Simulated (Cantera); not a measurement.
Cantera run:

```python
import numpy as np
import cantera as ct

gas_names = """
    C CCL CCL2 CCL3 CCL4 CH CHCL CHCL3 CH2 CH2CL2 CH3 CH3CL CH4 C2 C2CL2 C2CL4 C2CL6 C2H C2HCL
    C2H2,acetylene C2H2,vinylidene C2H3,vinyl C2H4 C2H5 C2H6 C3 C3H3,propargyl C3H4,allene C3H4,propyne
    C3H4,cyclo- C3H5,allyl C3H6,propylene C3H6,cyclo- C3H7,n-propyl C3H7,i-propyl C3H8 C4 C4H2
    C4H4,1,3-cyclo- C4H6,butadiene C4H6,2-butyne C4H6,cyclo- C4H8,1-butene C4H8,cis2-buten
    C4H8,tr2-butene C4H8,isobutene C4H8,cyclo- C4H9,n-butyl C4H9,i-butyl C4H9,s-butyl C4H9,t-butyl
    C4H10,isobutane C4H10,n-butane C5 C5H6,1,3cyclo- C5H8,cyclo- C5H10,1-pentene C5H10,cyclo-
    C5H11,pentyl C5H11,t-pentyl C5H12,n-pentane C5H12,i-pentane CH3C(CH3)2CH3 C6H2 C6H5,phenyl C6H6
    C6H10,cyclo- C6H12,1-hexene C6H12,cyclo- C6H13,n-hexyl C7H7,benzyl C7H8 C7H14,1-heptene
    C7H15,n-heptyl C7H16,n-heptane C8H8,styrene C8H10,ethylbenz C8H16,1-octene C8H17,n-octyl
    C8H18,isooctane C8H18,n-octane C9H19,n-nonyl C10H8,naphthale C10H21,n-decyl C12H9,o-bipheny
    C12H10,bipheny CL CL2 H HCL H2 Si SiC SiC2 SiC4H12 SiCL SiCL2 SiCL3 SiCL4 SiH SiHCL3 SiH2 SiH2CL2
    SiH3 SiH3CL SiH4 Si2 Si2C Si3
""".split()
cond_names = """
    C(gr) C6H6(L) C7H8(L) C8H18(L),n-octa Si(cr) Si(L) SiC(b)
""".split()


def load(file, names, dense=False):
    # The tables refer to 1 bar. Condensed volumes are neglected.
    table = {s.name: s for s in ct.Species.list_from_file(file)}
    out = []
    for n in names:
        d = dict(table[n].input_data)
        d["thermo"] = dict(d["thermo"], **{"reference-pressure": 1e5})
        if dense:
            d["equation-of-state"] = {"model": "constant-volume", "density": "1e6 g/cm^3"}
        out.append(ct.Species.from_dict(d))
    return out


gas = ct.Solution(thermo="ideal-gas", species=load("nasa_gas.yaml", gas_names))
cond = {s.name: ct.Solution(thermo="fixed-stoichiometry", species=[s], name=s.name)
        for s in load("nasa_condensed.yaml", cond_names, dense=True)}
atoms = {
    'CH3SiCl3': {'C': 1, 'H': 3, 'Si': 1, 'CL': 3},
    'C2H2': {'C': 2, 'H': 2},
    'H2': {'H': 2},
}
top_T = {'C(gr)': 4500, 'SiC(b)': 3050}  # K; cautious upper limits of use, not melting points


def equilibrate(T, P, feed):
    n = {}
    for name, mol in feed.items():
        for a, k in atoms[name].items():
            n[a] = n.get(a, 0.0) + k * mol
    gas.TPX = T, P, n
    mass = sum(n.values()) * gas.mean_molecular_weight
    gas.equilibrate("TP")
    valid = [c for c in cond.values() if c.min_temp <= T <= top_T.get(c.name, c.max_temp)]
    mix = ct.Mixture([(gas, mass / gas.mean_molecular_weight)] + [(c, 0.0) for c in valid])
    mix.T, mix.P = T, P
    mix.equilibrate("TP", solver="vcs", rtol=1e-11, max_steps=5000)
    return mix


results = []
feed = {'CH3SiCl3': 1, 'C2H2': 0.006, 'H2': 810}  # mol
P = 13332.2  # Pa
for T in [1500, 1600, 1700, 1800, 1900, 2000, 2100, 2200, 2300, 2400, 2500, 2600]:
    mix = equilibrate(T, P, feed)
    results.append((T, P, feed, dict(zip(mix.species_names, mix.species_moles))))

top = {s: max(r[3][s] / sum(r[3][g] for g in gas_names) for r in results) for s in gas_names}
cols = sorted((s for s in top if top[s] > 0.001), key=lambda s: -top[s])[:6]
seen = [c for c in cond_names if any(r[3].get(c, 0) > 1e-12 for r in results)]
print("log10 of partial pressures in bar; condensed amounts in mol")
print(f"{'T/K':>10s}" + "".join(f"{s[:9]:>10s}" for s in cols + seen))
for T, P, feed, n in results:
    ng = sum(n[g] for g in gas_names)
    print(f"{T:10.4g}" + "".join(f"{np.log10(max(n[s] / ng * P / 1e5, 1e-99)):10.3f}" for s in cols)
          + "".join(f"{n.get(c, 0):10.4g}" for c in seen))
```

Output:

```
log10 of partial pressures in bar; condensed amounts in mol
       T/K        H2         H       HCL        Si    SiC(b)
      1500    -0.877    -5.193    -3.309    -8.891    0.9954
      1600    -0.877    -4.703    -3.309    -7.962    0.9951
      1700    -0.877    -4.270    -3.310    -7.132    0.9936
      1800    -0.877    -3.885    -3.310    -6.366     0.988
      1900    -0.878    -3.539    -3.311    -5.670    0.9683
      2000    -0.879    -3.228    -3.312    -5.056    0.9049
      2100    -0.881    -2.947    -3.315    -4.517    0.7153
      2200    -0.884    -2.691    -3.320    -4.035    0.1854
      2300    -0.889    -2.459    -3.325    -3.903         0
      2400    -0.896    -2.247    -3.333    -3.875         0
      2500    -0.907    -2.053    -3.345    -3.861         0
      2600    -0.923    -1.877    -3.364    -3.857         0
```

Equilibrium computed with Cantera from the NASA thermochemical tables; the gas is ideal and each condensed phase is pure. The feed counts by its element totals alone. The tables' values for SiCl are old estimates; treat these amounts as uncertain. Gases not in the tables: Si2H6 and higher silanes.
